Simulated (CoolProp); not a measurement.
A single-stage vapour-compression cycle with the fluid: evaporating at 247.15 K (dew point), condensing at 267.15 K (bubble point), superheat 5 K, subcooling 0 K, compressor efficiency 0.8, no pressure losses. The same conditions are run with several fluids, on thermodynamics alone (safety and materials aside).

Model: reference Helmholtz-energy equation of state of each fluid (R1123: Akasaka 2020; ammonia: Gao 2020; ethane: Bücker 2006; sulfur dioxide: Gao 2016; cis-2-butene: Lemmon 2005; R124: de Vries 1995), in CoolProp.

| fluid | cooling COP | pressure ratio | discharge temperature (K) | refrigerating effect (kJ/kg) | volumetric capacity (kJ/m³) |
|---|---|---|---|---|---|
| R1123 | 8.79 | 1.95 | 282.9 | 174 | 3500 |
| ammonia | 8.95 | 2.36 | 320.1 | 1270 | 1540 |
| ethane | 8.18 | 1.72 | 285.4 | 327 | 6830 |
| sulfur dioxide | 8.99 | 2.57 | 321.2 | 379 | 553 |
| cis-2-butene | 9.28 | 2.48 | 286.1 | 406 | 307 |
| R124 | 9.18 | 2.39 | 278.7 | 155 | 558 |
